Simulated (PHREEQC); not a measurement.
NaHCO3 is added in steps, without added water, to 1 kg of water holding 57 mmol/kgw CdSO4 and 1.2 mmol/kgw NiCl2, at 20 °C. Oxygen is held at 0.21 atm. CO2 from the air is kept out. Only these solids could form: Cd(OH)2, Otavite, CdOHCl, Ni(OH)2, NiCO3, Ni4(OH)6SO4, Halite, Mirabilite, Morenosite, Nahcolite, Natron.

Base run: PHREEQC, ion-association model, wateq4f.dat. Each further column changes one thing. The table gives pH.

```json
[
 {"NaHCO3 added (mol)": "0", "base": "6.09", "CdSO4 replaced by K2SO4 at the same molality": "6.96", "NiCl2 from 0.0012 to 0.006 mol/kgw": "5.96", "NiCl2 from 0.0012 to 0.00108 mol/kgw": "6.10", "no solid may form": "6.09"},
 {"NaHCO3 added (mol)": "0.003625", "base": "4.71", "CdSO4 replaced by K2SO4 at the same molality": "6.92", "NiCl2 from 0.0012 to 0.006 mol/kgw": "4.73", "NiCl2 from 0.0012 to 0.00108 mol/kgw": "4.71", "no solid may form": "6.84"},
 {"NaHCO3 added (mol)": "0.006344", "base": "4.59", "CdSO4 replaced by K2SO4 at the same molality": "7.03", "NiCl2 from 0.0012 to 0.006 mol/kgw": "4.62", "NiCl2 from 0.0012 to 0.00108 mol/kgw": "4.59", "no solid may form": "6.94"},
 {"NaHCO3 added (mol)": "0.009969", "base": "4.51", "CdSO4 replaced by K2SO4 at the same molality": "7.16", "NiCl2 from 0.0012 to 0.006 mol/kgw": "4.53", "NiCl2 from 0.0012 to 0.00108 mol/kgw": "4.50", "no solid may form": "7.06"},
 {"NaHCO3 added (mol)": "0.01269", "base": "4.46", "CdSO4 replaced by K2SO4 at the same molality": "7.24", "NiCl2 from 0.0012 to 0.006 mol/kgw": "4.48", "NiCl2 from 0.0012 to 0.00108 mol/kgw": "4.46", "no solid may form": "7.14"},
 {"NaHCO3 added (mol)": "0.01631", "base": "4.42", "CdSO4 replaced by K2SO4 at the same molality": "7.32", "NiCl2 from 0.0012 to 0.006 mol/kgw": "4.44", "NiCl2 from 0.0012 to 0.00108 mol/kgw": "4.42", "no solid may form": "7.22"},
 {"NaHCO3 added (mol)": "0.01903", "base": "4.39", "CdSO4 replaced by K2SO4 at the same molality": "7.38", "NiCl2 from 0.0012 to 0.006 mol/kgw": "4.41", "NiCl2 from 0.0012 to 0.00108 mol/kgw": "4.39", "no solid may form": "7.27"},
 {"NaHCO3 added (mol)": "0.02266", "base": "4.36", "CdSO4 replaced by K2SO4 at the same molality": "7.44", "NiCl2 from 0.0012 to 0.006 mol/kgw": "4.39", "NiCl2 from 0.0012 to 0.00108 mol/kgw": "4.36", "no solid may form": "7.33"},
 {"NaHCO3 added (mol)": "0.02538", "base": "4.35", "CdSO4 replaced by K2SO4 at the same molality": "7.47", "NiCl2 from 0.0012 to 0.006 mol/kgw": "4.37", "NiCl2 from 0.0012 to 0.00108 mol/kgw": "4.35", "no solid may form": "7.36"},
 {"NaHCO3 added (mol)": "0.029", "base": "4.33", "CdSO4 replaced by K2SO4 at the same molality": "7.51", "NiCl2 from 0.0012 to 0.006 mol/kgw": "4.35", "NiCl2 from 0.0012 to 0.00108 mol/kgw": "4.33", "no solid may form": "7.40"}
]
```

 The database's nickel carbonate constants are estimates that later reviews lower a good deal. In at least one series the solution becomes supersaturated in solids that the run did not let form, among them Otavite. Solids allowed in the column 'CdSO4 replaced by K2SO4 at the same molality': Ni(OH)2, NiCO3, Ni4(OH)6SO4, Halite, Mirabilite, Morenosite, Nahcolite, Natron.
